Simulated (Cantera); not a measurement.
Input (Python, Cantera) and output of one run.

```python
import numpy as np
import cantera as ct

gas_names = [...]  # 139 gases of nasa_gas.yaml made of C, H, N, O, Pb
cond_names = """
    C(gr) C6H6(L) C7H8(L) C8H18(L),n-octa H2O(s) H2O(L) Pb(cr) Pb(L) PbO(rd) PbO(yw) PbO(L) PbO2(s)
    Pb3O4(s)
""".split()


# ... load() reads the species with a 1 bar reference pressure and builds the phases ...
atoms = {
    'Pb': {'Pb': 1},
    'CO': {'C': 1, 'O': 1},
    'NH3': {'N': 1, 'H': 3},
}
top_T = {'C(gr)': 4500, 'Pb3O4(s)': 820}  # K; cautious upper limits of use, not melting points


# ... equilibrate(T, P, feed) seeds the gas with the atoms and calls Mixture.equilibrate('TP', solver="vcs", rtol=1e-11, max_steps=5000) ...
results = []
feed = {'Pb': 1, 'CO': 3.6, 'NH3': 0.52}  # mol
P = 13332.2  # Pa
for T in [973, 1023, 1073, 1123, 1173, 1223, 1273, 1323, 1373, 1423]:
    mix = equilibrate(T, P, feed)
    results.append((T, P, feed, dict(zip(mix.species_names, mix.species_moles))))
    x = sorted(zip(gas.X, gas.species_names), reverse=True)
    print(f"T = {T:g} K  P = {P:g} Pa  gas = {mix.phase_moles(0):.4g} mol")
    print("   x: " + "  ".join(f"{s} {v:.3e}" for v, s in x if v > 0.0001))
    print("   condensed (mol): " + ("  ".join(f"{mix.phase(i).name} {mix.phase_moles(i):.4g}"
          for i in range(1, mix.n_phases) if mix.phase_moles(i) > 1e-12) or "none"))
```

Result:

```
T = 973 K  P = 13332.2 Pa  gas = 4.317 mol
   x: CO 6.949e-01  H2 1.699e-01  CO2 6.458e-02  N2 6.023e-02  H2O 9.791e-03  CH4 4.945e-04
   condensed (mol): C(gr) 0.3189  Pb(L) 0.9997
T = 1023 K  P = 13332.2 Pa  gas = 4.501 mol
   x: CO 7.427e-01  H2 1.682e-01  N2 5.777e-02  CO2 2.631e-02  H2O 4.558e-03  CH4 2.829e-04  Pb 2.000e-04
   condensed (mol): C(gr) 0.1376  Pb(L) 0.9991
T = 1073 K  P = 13332.2 Pa  gas = 4.582 mol
   x: CO 7.617e-01  H2 1.677e-01  N2 5.675e-02  CO2 1.089e-02  H2O 2.214e-03  Pb 5.482e-04  CH4 1.722e-04
   condensed (mol): C(gr) 0.05926  Pb(L) 0.9975
T = 1123 K  P = 13332.2 Pa  gas = 4.619 mol
   x: CO 7.688e-01  H2 1.675e-01  N2 5.629e-02  CO2 4.758e-03  Pb 1.371e-03  H2O 1.133e-03  CH4 1.098e-04
   condensed (mol): C(gr) 0.02669  Pb(L) 0.9937
T = 1173 K  P = 13332.2 Pa  gas = 4.641 mol
   x: CO 7.706e-01  H2 1.673e-01  N2 5.602e-02  Pb 3.163e-03  CO2 2.209e-03  H2O 6.101e-04
   condensed (mol): C(gr) 0.01272  Pb(L) 0.9853
T = 1223 K  P = 13332.2 Pa  gas = 4.665 mol
   x: CO 7.692e-01  H2 1.668e-01  N2 5.573e-02  Pb 6.807e-03  CO2 1.085e-03  H2O 3.436e-04
   condensed (mol): C(gr) 0.006391  Pb(L) 0.9682
T = 1273 K  P = 13332.2 Pa  gas = 4.701 mol
   x: CO 7.645e-01  H2 1.656e-01  N2 5.530e-02  Pb 1.377e-02  CO2 5.600e-04  H2O 2.008e-04
   condensed (mol): C(gr) 0.003342  Pb(L) 0.9353
T = 1323 K  P = 13332.2 Pa  gas = 4.764 mol
   x: CO 7.550e-01  H2 1.636e-01  N2 5.457e-02  Pb 2.637e-02  CO2 3.003e-04  H2O 1.207e-04
   condensed (mol): C(gr) 0.001772  Pb(L) 0.8743
T = 1373 K  P = 13332.2 Pa  gas = 4.873 mol
   x: CO 7.383e-01  H2 1.599e-01  N2 5.333e-02  Pb 4.812e-02  CO2 1.652e-04
   condensed (mol): C(gr) 0.0008972  Pb(L) 0.7654
T = 1423 K  P = 13332.2 Pa  gas = 5.065 mol
   x: CO 7.105e-01  H2 1.539e-01  Pb 8.406e-02  N2 5.130e-02
   condensed (mol): C(gr) 0.0003541  Pb(L) 0.574
```

Cantera equilibrium calculation (NASA polynomials, part measured and part estimated; ideal gas, pure solids and liquids).
